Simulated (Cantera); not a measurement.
Charge: 1 mol CHF₃, 0.063 mol Si, 2 mol H₂, at 1675 K and 0.620 bar.

Cantera equilibrium calculation (NASA polynomials, part measured and part estimated; ideal gas, pure solids and liquids). Candidate condensed phases: C, C₆H₆, C₇H₈, C₈H₁₈, Si, SiC; 113 gas species. The tables' values for SiF₃ are old estimates; treat these amounts as uncertain. Rates play no part.

Base state: HF 0.698, H₂ 0.286, SiF₄ 0.0160, H 7.88e-5, CH₄ 6.10e-5, SiF₃ 4.03e-5, C₂H₂ (acetylene) 1.66e-5 (mole fractions); condensed: C(graphite).

Q: What changes in the equilibrium state with this change: H₂ from 2 to 0.069 mol?

A: 
```csv
species,before,after
HF,0.698,0.710
CF₄,<1e-9,0.251
SiF₄,0.0160,0.0393
H₂,0.286,9.85e-8
CF₂,<1e-9,0.000281
CF₃,<1e-9,8.35e-5
CH₄,6.10e-5,<1e-9
"C(graphite), mol",1.000,0.597
```
Gases not in the tables: C₂F₆ and larger saturated fluorocarbons.

Q: What changes in the equilibrium state with this change: Si from 0.063 to 0.1 mol?

A: 
```csv
species,before,after
HF,0.698,0.667
H₂,0.286,0.307
SiF₄,0.0160,0.0256
SiHF₃,9.86e-6,1.78e-5
SiF₃,4.03e-5,7.01e-5
CH₄,6.10e-5,7.06e-5
"C(graphite), mol",1.000,1.000
```

Q: What changes in the equilibrium state with this change: Si from 0.063 to 0.39 mol?

A: 
```json
[
 {"species": "H₂", "before": "0.286", "after": "0.492"},
 {"species": "HF", "before": "0.698", "after": "0.400"},
 {"species": "SiF₄", "before": "0.0160", "after": "0.107"},
 {"species": "SiHF₃", "before": "9.86e-6", "after": "0.000199"},
 {"species": "SiF₃", "before": "4.03e-5", "after": "0.000620"},
 {"species": "CH₄", "before": "6.10e-5", "after": "0.000181"},
 {"species": "C(graphite), mol", "before": "1.000", "after": "0.999"}
]
```
